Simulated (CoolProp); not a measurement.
The fluid at 293.15 K and 0.951 MPa is throttled through a valve to 0.367 MPa with no heat exchange. The same conditions are run with several fluids, on thermodynamics alone (safety and materials aside).

Values from CoolProp's reference Helmholtz-energy equation of state of each fluid (CH2F2 (R32): Tillner-Roth 1997; CF4 (R14): Platzer 1990; CH3F (R41): Lemmon 2006; R1123: Akasaka 2020; C2F6 (R116): Lemmon 2006). The equations of Platzer and Polt are older, rougher fits.

```tsv
fluid	temperature change (K)	final density (kg/m³)
CH2F2 (R32)	-16.8	8.86
CF4 (R14)	-3.4	13.6
CH3F (R41)	-11.5	5.54
R1123	-9.1	13.4
C2F6 (R116)	-5.7	22.2
```
